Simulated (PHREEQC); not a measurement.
PHREEQC input (ion-association model, phreeqc.dat):

```
SOLUTION 1
  temp 65
  units mol/kgw
  pH 7 charge
  N(5) 1.3
  Cl 0.00075
  Al 0.00025
END
```

Output (species under 1e-08 mol/kgw left out):

```
Initial solution 1.

-----------------------------Solution composition------------------------------

	Elements           Molality       Moles

	Al                2.500e-04   2.500e-04
	Cl                7.500e-04   7.500e-04
	N(5)              1.300e+00   1.300e+00

----------------------------Description of solution----------------------------

                                       pH  =   0.028      Charge balance
                                       pe  =   4.000
    Specific Conductance (µS/cm,  65°C)  = 646228
                        Density (g/cm³)  =   1.01837
                               Volume (L)  =   1.06243
                        Activity of water  =   0.956
                 Ionic strength (mol/kgw)  =   1.301e+00
                       Mass of water (kg)  =   1.000e+00
                 Total alkalinity (eq/kg)  =  -1.300e+00
                       Temperature (°C)  =  65.00
                  Electrical balance (eq)  =  -1.634e-16
 Percent error, 100*(Cat-|An|)/(Cat+|An|)  =  -0.00
                               Iterations  =  16
                                  Total H  = 1.123124e+02
                                  Total O  = 5.940622e+01

----------------------------Distribution of species----------------------------

                                               Log       Log       Log    mole V
   Species          Molality    Activity  Molality  Activity     Gamma  cm³/mol

   H+              1.300e+00   9.381e-01     0.114    -0.028    -0.142      0.00
   H2O             5.551e+01   9.558e-01     1.744    -0.020     0.000     18.37
Al            2.500e-04
   Al+3            2.500e-04   1.326e-05    -3.602    -4.877    -1.275    -41.81
Cl            7.500e-04
   Cl-             7.500e-04   4.302e-04    -3.125    -3.366    -0.241     19.26
N(5)          1.300e+00
   NO3-            1.300e+00   6.619e-01     0.114    -0.179    -0.293     32.76

------------------------------Saturation indices-------------------------------

  Phase               SI** log IAP   log K(338 K,   1 atm)

  Al(OH)3(a)      -13.36     -4.85    8.50  Al(OH)3
  Gibbsite        -10.99     -4.85    6.13  Al(OH)3
  H2(g)            -8.22    -11.36   -3.14  H2
  H2O(g)           -0.63     -0.02    0.61  H2O
  O2(g)           -55.24    -58.32   -3.08  O2

**For a gas, SI = log10(fugacity). Fugacity = pressure * phi / 1 atm.
  For ideal gases, phi = 1.
```

Precipitation was switched off in this run. Caution: at this ionic strength the ion-association model is outside its range; a Pitzer model would be the better tool where its parameters exist. Complexes and solids missing from the database can't appear. At this temperature some constants are extrapolated from 25 °C, and those without enthalpy data are left unchanged. Rows of some solids may be left out of the saturation table. The pe isn't typed and stays at its default of 4, so the indices of metals, sulfur and redox gases mean little. Solids whose constants lack an enthalpy keep their 25 °C log K in the table.
